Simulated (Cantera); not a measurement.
Predominance diagram of Ti at 877 °C against the partial pressures of O2 and N2 (log10, bar). Standard-state values (1 bar) from the NASA 1993 polynomials, evaluated with Cantera. Candidates: Ti(α), TiN(s), TiO(s), TiO2(rutile), Ti2O3(s), Ti3O5(s), Ti4O7(s). Only these pure phases compete in this equilibrium. TiN, TiO: taken at fixed stoichiometry. Not in the tables: Magnéli phases beyond Ti4O7, Ti2N.

```
log p(N2) \ log p(O2)
        columns: -35, -32.8, -30.6, -28.4, -26.2, -24.1, -21.9, -19.7, -17.5, -15.3, -13.1, -10.9, -8.8, -6.6, -4.4, -2.2, 0
      0  A A A A A A B B B B B B B B B B B
   -1.2  A A A A A A B B B B B B B B B B B
   -2.4  A A A A A C B B B B B B B B B B B
   -3.6  A A A A A C B B B B B B B B B B B
   -4.8  A A A A A C B B B B B B B B B B B
     -6  A A A A D C B B B B B B B B B B B
   -7.2  A A A A D C B B B B B B B B B B B
   -8.4  A A A A D C B B B B B B B B B B B
   -9.6  A A A D D C B B B B B B B B B B B
  -10.8  A A A D D C B B B B B B B B B B B
    -12  A A A D D C B B B B B B B B B B B
```

A: TiN(s); B: TiO2(rutile); C: Ti4O7(s); D: Ti2O3(s).
